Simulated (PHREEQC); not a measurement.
A PHREEQC input (ion-association model, wateq4f.dat):

```
SOLUTION 1
  temp 50
  units mg/L
  pH 6.72
  pe 9.1
  Na 44.3
  K 23.4
  Ca 31.1
  Mg 92.5
  Cl 255
  S(6) 72.4 as SO4
  Alkalinity 180 as HCO3
  Br 0.239
  Sr 0.204
  Li 0.0196
END
USE solution 1
EQUILIBRIUM_PHASES 1
  Quart 0 0.5
  Celestite 0 0
  CO2(g) -2.5 10
END
```

It stops with these messages:

```
ERROR: Phase not found in database, Quart.
ERROR: Calculations terminating due to input errors.
```

The fault: the phase Quartz misspelt. The line should read `Quartz` where the input has `Quart`. With the mend the run ends at pH 7.87 and ionic strength 0.0155 mol/kgw.
